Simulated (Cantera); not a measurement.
Cantera run:

```python
import numpy as np
import cantera as ct

gas_names = [...]  # 151 gases of nasa_gas.yaml made of C, H, N, O, Si
cond_names = """
    C(gr) C6H6(L) C7H8(L) C8H18(L),n-octa H2O(s) H2O(L) Si(cr) Si(L) SiC(b) SiO2(Lqz) SiO2(hqz) SiO2(L)
    Si2N2O(s) Si3N4(a)
""".split()


# ... load() reads the species with a 1 bar reference pressure and builds the phases ...
atoms = {
    'HMDSO': {'Si': 2, 'C': 6, 'H': 18, 'O': 1},
    'N2O': {'N': 2, 'O': 1},
    'N2': {'N': 2},
    'O2': {'O': 2},
}
top_T = {'C(gr)': 4500, 'SiC(b)': 3050, 'Si2N2O(s)': 2100, 'Si3N4(a)': 2400}  # K; cautious upper limits of use, not melting points


# ... equilibrate(T, P, feed) seeds the gas with the atoms and calls Mixture.equilibrate('TP', solver="vcs", rtol=1e-11, max_steps=5000) ...
results = []
P = 3000  # Pa
for T in [1075, 1150, 1225, 1300, 1375, 1450, 1525, 1600, 1675]:
    for m in [0.32, 0.45, 0.63, 0.89, 1.2, 1.8, 2.5, 3.5, 4.9, 6.9, 9.7]:
        feed = {'HMDSO': 1, 'N2O': 2.2, 'N2': 72, 'O2': m}  # mol
        mix = equilibrate(T, P, feed)
        results.append((T, P, feed, dict(zip(mix.species_names, mix.species_moles))))

for T, P, feed, n in results:
    print(f"{T:7g} {feed['O2']:10.4g}  " + (" + ".join(c for c in cond_names if n.get(c, 0) > 1e-12) or "gas only"))
```

Result:

```
   1075       0.32  C(gr) + SiO2(hqz) + Si2N2O(s)
   1075       0.45  C(gr) + SiO2(hqz) + Si2N2O(s)
   1075       0.63  C(gr) + SiO2(hqz) + Si2N2O(s)
   1075       0.89  C(gr) + SiO2(hqz) + Si2N2O(s)
   1075        1.2  C(gr) + SiO2(hqz)
   1075        1.8  C(gr) + SiO2(hqz)
   1075        2.5  C(gr) + SiO2(hqz)
   1075        3.5  SiO2(hqz)
   1075        4.9  SiO2(hqz)
   1075        6.9  SiO2(hqz)
   1075        9.7  SiO2(hqz)
   1150       0.32  C(gr) + Si2N2O(s)
   1150       0.45  C(gr) + Si2N2O(s)
   1150       0.63  C(gr) + Si2N2O(s)
   1150       0.89  C(gr) + Si2N2O(s)
   1150        1.2  C(gr) + Si2N2O(s)
   1150        1.8  C(gr) + SiO2(hqz) + Si2N2O(s)
   1150        2.5  C(gr) + SiO2(hqz) + Si2N2O(s)
   1150        3.5  SiO2(hqz)
   1150        4.9  SiO2(hqz)
   1150        6.9  SiO2(hqz)
   1150        9.7  SiO2(hqz)
   1225       0.32  C(gr) + Si2N2O(s)
   1225       0.45  C(gr) + Si2N2O(s)
   1225       0.63  C(gr) + Si2N2O(s)
   1225       0.89  C(gr) + Si2N2O(s)
   1225        1.2  C(gr) + Si2N2O(s)
   1225        1.8  C(gr) + Si2N2O(s)
   1225        2.5  SiO2(hqz) + Si2N2O(s)
   1225        3.5  SiO2(hqz)
   1225        4.9  SiO2(hqz)
   1225        6.9  SiO2(hqz)
   1225        9.7  SiO2(hqz)
   1300       0.32  C(gr) + Si2N2O(s)
   1300       0.45  C(gr) + Si2N2O(s)
   1300       0.63  C(gr) + Si2N2O(s)
   1300       0.89  C(gr) + Si2N2O(s)
   1300        1.2  C(gr) + Si2N2O(s)
   1300        1.8  C(gr) + Si2N2O(s)
   1300        2.5  SiO2(hqz) + Si2N2O(s)
   1300        3.5  SiO2(hqz)
   1300        4.9  SiO2(hqz)
   1300        6.9  SiO2(hqz)
   1300        9.7  SiO2(hqz)
   1375       0.32  C(gr) + Si2N2O(s)
   1375       0.45  C(gr) + Si2N2O(s)
   1375       0.63  C(gr) + Si2N2O(s)
   1375       0.89  C(gr) + Si2N2O(s)
   1375        1.2  C(gr) + Si2N2O(s)
   1375        1.8  C(gr) + Si2N2O(s)
   1375        2.5  SiO2(hqz) + Si2N2O(s)
   1375        3.5  SiO2(hqz)
   1375        4.9  SiO2(hqz)
   1375        6.9  SiO2(hqz)
   1375        9.7  SiO2(hqz)
   1450       0.32  C(gr) + Si2N2O(s)
   1450       0.45  C(gr) + Si2N2O(s)
   1450       0.63  C(gr) + Si2N2O(s)
   1450       0.89  C(gr) + Si2N2O(s)
   1450        1.2  C(gr) + Si2N2O(s)
   1450        1.8  C(gr) + Si2N2O(s)
   1450        2.5  SiO2(hqz) + Si2N2O(s)
   1450        3.5  SiO2(hqz)
   1450        4.9  SiO2(hqz)
   1450        6.9  SiO2(hqz)
   1450        9.7  SiO2(hqz)
   1525       0.32  C(gr) + Si2N2O(s)
   1525       0.45  C(gr) + Si2N2O(s)
   1525       0.63  C(gr) + Si2N2O(s)
   1525       0.89  C(gr) + Si2N2O(s)
   1525        1.2  C(gr) + Si2N2O(s)
   1525        1.8  C(gr) + Si2N2O(s)
   1525        2.5  SiO2(hqz) + Si2N2O(s)
   1525        3.5  SiO2(hqz)
   1525        4.9  SiO2(hqz)
   1525        6.9  SiO2(hqz)
   1525        9.7  SiO2(hqz)
   1600       0.32  C(gr) + SiC(b)
   1600       0.45  SiC(b) + Si2N2O(s)
   1600       0.63  SiC(b) + Si2N2O(s)
   1600       0.89  SiC(b) + Si2N2O(s)
   1600        1.2  SiC(b) + Si2N2O(s)
   1600        1.8  SiC(b) + Si2N2O(s)
   1600        2.5  SiO2(hqz) + Si2N2O(s)
   1600        3.5  SiO2(hqz)
   1600        4.9  SiO2(hqz)
   1600        6.9  SiO2(hqz)
   1600        9.7  SiO2(hqz)
   1675       0.32  C(gr) + SiC(b)
   1675       0.45  SiC(b)
   1675       0.63  SiC(b) + Si2N2O(s)
   1675       0.89  SiC(b) + Si2N2O(s)
   1675        1.2  SiC(b) + Si2N2O(s)
   1675        1.8  SiC(b) + Si2N2O(s)
   1675        2.5  SiO2(hqz) + Si2N2O(s)
   1675        3.5  SiO2(hqz)
   1675        4.9  SiO2(hqz)
   1675        6.9  SiO2(hqz)
   1675        9.7  SiO2(hqz)
```

Method: chemical equilibrium by Gibbs-energy minimisation in Cantera with the NASA 1993 tables (ideal gas, pure condensed phases). The feed counts by its element totals alone. Mutual solubility and eutectic melting of coexisting phases are not modelled. The tables hold silica as quartz up to 1696 K and as liquid above; real silica turns to tridymite and cristobalite and melts near 1996 K.
